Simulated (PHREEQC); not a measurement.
PHREEQC input (ion-association model, phreeqc.dat):

```
SOLUTION 1
  temp 20
  units mol/kgw
  pH 7 charge
  S(6) 0.21
  N(-3) 0.42
  C(4) 0.00072
  Li 0.00144
END
```

Output (species under 1e-10 mol/kgw left out):

```
Initial solution 1.

-----------------------------Solution composition------------------------------

	Elements           Molality       Moles

	C(4)              7.200e-04   7.200e-04
	Li                1.440e-03   1.440e-03
	N(-3)             4.200e-01   4.200e-01
	S(6)              2.100e-01   2.100e-01

----------------------------Description of solution----------------------------

                                       pH  =   7.053      Charge balance
                                       pe  =   4.000
    Specific Conductance (µS/cm,  20°C)  = 24671
                        Density (g/cm³)  =   1.01443
                               Volume (L)  =   1.01318
                        Activity of water  =   0.991
                 Ionic strength (mol/kgw)  =   4.496e-01
                       Mass of water (kg)  =   1.000e+00
                 Total alkalinity (eq/kg)  =   1.440e-03
                       Total CO2 (mol/kg)  =   7.200e-04
                       Temperature (°C)  =  20.00
                  Electrical balance (eq)  =   1.665e-16
 Percent error, 100*(Cat-|An|)/(Cat+|An|)  =   0.00
                               Iterations  =   6
                                  Total H  = 1.126923e+02
                                  Total O  = 5.634829e+01

----------------------------Distribution of species----------------------------

                                               Log       Log       Log    mole V
   Species          Molality    Activity  Molality  Activity     Gamma  cm³/mol

   OH-             1.192e-07   7.666e-08    -6.924    -7.115    -0.192     -3.26
   H+              1.150e-07   8.848e-08    -6.939    -7.053    -0.114      0.00
   H2O             5.551e+01   9.908e-01     1.744    -0.004     0.000     18.05
C(4)          7.200e-04
   HCO3-           6.332e-04   4.430e-04    -3.198    -3.354    -0.155     25.95
   CO2             8.594e-05   9.532e-05    -4.066    -4.021     0.045     34.19
   CO3-2           8.798e-07   2.109e-07    -6.056    -6.676    -0.620     -3.09
   (CO2)2          1.269e-10   1.407e-10    -9.897    -9.852     0.045     68.37
Li            1.440e-03
   Li+             1.289e-03   9.205e-04    -2.890    -3.036    -0.146     -0.72
   LiSO4-          1.509e-04   1.040e-04    -3.821    -3.983    -0.162     (0)
N(-3)         4.200e-01
   NH4+            3.288e-01   1.987e-01    -0.483    -0.702    -0.219     18.20
   NH4SO4-         9.035e-02   6.624e-02    -1.044    -1.179    -0.135     37.97
   NH3             8.053e-04   8.932e-04    -3.094    -3.049     0.045     24.19
S(6)          2.100e-01
   SO4-2           1.195e-01   2.588e-02    -0.923    -1.587    -0.664     16.10
   NH4SO4-         9.035e-02   6.624e-02    -1.044    -1.179    -0.135     37.97
   LiSO4-          1.509e-04   1.040e-04    -3.821    -3.983    -0.162     (0)
   HSO4-           2.729e-07   2.001e-07    -6.564    -6.699    -0.135     40.45

------------------------------Saturation indices-------------------------------

  Phase               SI** log IAP   log K(293 K,   1 atm)

  CO2(g)           -2.61     -4.02   -1.41  CO2
  H2(g)           -22.15    -25.23   -3.09  H2
  H2O(g)           -1.64     -0.00    1.63  H2O
  NH3(g)           -4.95     -3.05    1.90  NH3
  O2(g)           -40.71    -43.56   -2.85  O2

**For a gas, SI = log10(fugacity). Fugacity = pressure * phi / 1 atm.
  For ideal gases, phi = 1.
```

No solid was allowed to form. Species that the database lacks are ignored. Rows of some solids may be left out of the saturation table. The pe isn't typed and stays at its default of 4, so the indices of metals, sulfur and redox gases mean little. The printed conductance leaves out ions that have no diffusion coefficient in the database.
